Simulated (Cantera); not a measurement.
## Ti(NMe₂)₄ + H₂O + H₂ (titanium nitride, carbide and oxide coatings)

Feed: 1 mol Ti(NMe₂)₄, 0.29 mol H₂O, 46 mol H₂, at 7.50 Torr.

These are equilibrium values from Cantera (NASA tables, ideal gas, pure condensed phases), not measurements of a reactor. Candidate condensed phases: C, C₆H₆, C₇H₈, C₈H₁₈, H₂O, Ti, TiC, TiN, TiO, TiO₂, Ti₂O₃, Ti₃O₅, Ti₄O₇; 139 gas species. The feed counts by its element totals alone. TiN, TiC: taken at fixed stoichiometry. Condensed phases not in the tables: solid solutions among these carbides, nitrides and lower oxides. Equilibrium is a limit: real reactors are often held back by kinetics, nucleation or transport.

From 1023 K to 1223 K the condensed part is C(graphite) + TiN(s). From 1423 K to 2223 K the condensed part is C(graphite) + TiC(s).

```csv
T (K),x H₂,x H,x N₂,x HCN,x CO,n C(graphite),n TiN(s),n TiC(s)
1023,0.969,4.08e-8,0.0250,1.16e-6,0.00482,7.67,1.00,0
1223,0.970,2.96e-6,0.0250,1.49e-5,0.00483,7.70,1.00,0
1423,0.962,6.52e-5,0.0330,0.000106,0.00479,6.70,0,1.00
1623,0.961,0.000678,0.0328,0.000418,0.00479,6.68,0,1.00
1823,0.957,0.00424,0.0323,0.00121,0.00478,6.61,0,1.00
2023,0.942,0.0184,0.0312,0.00277,0.00474,6.43,0,1.000
2223,0.897,0.0607,0.0292,0.00525,0.00464,6.03,0,1.000
```
x: gas mole fraction; n: condensed amount in mol.
